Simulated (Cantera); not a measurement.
A perfectly stirred reactor is fed with 0.545 % C₂H₆, 0.297 % O₂, 99.2 % N₂, equivalence ratio 6.4, at 600000 Pa; it is held at 1548 K, and followed from long to short residence time.

Computed with Cantera and GRI-Mech 3.0 (53 species, 325 reactions). GRI-Mech 3.0 stops at C3 and has no aromatics, soot or wall deposition, so with more carbon than oxygen in the feed, carbon stays in small species such as C2H2 where larger ones or solid carbon would form.

Predict: x(C₂H₆) at τ = 12.0 s; x(O₂) at τ = 12.0 s; x(CO) at τ = 12.0 s; x(CH₂CO) at τ = 12.0 s; x(C₂H₂) at τ = 12.0 s; x(C₂H₆) at τ = 0.140 s; x(O₂) at τ = 0.140 s; x(CO) at τ = 0.140 s; x(CH₂CO) at τ = 0.140 s; x(C₂H₂) at τ = 0.140 s.


| Item | Value |
|---|---|
| x(C₂H₆) at τ = 12.0 s | 5.21e-7 |
| x(O₂) at τ = 12.0 s | 4.32e-6 |
| x(CO) at τ = 12.0 s | 0.00367 |
| x(CH₂CO) at τ = 12.0 s | 2.22e-7 |
| x(C₂H₂) at τ = 12.0 s | 0.00291 |
| x(C₂H₆) at τ = 0.140 s | 2.14e-5 |
| x(O₂) at τ = 0.140 s | 0.000170 |
| x(CO) at τ = 0.140 s | 0.00243 |
| x(CH₂CO) at τ = 0.140 s | 6.05e-6 |
| x(C₂H₂) at τ = 0.140 s | 0.00281 |
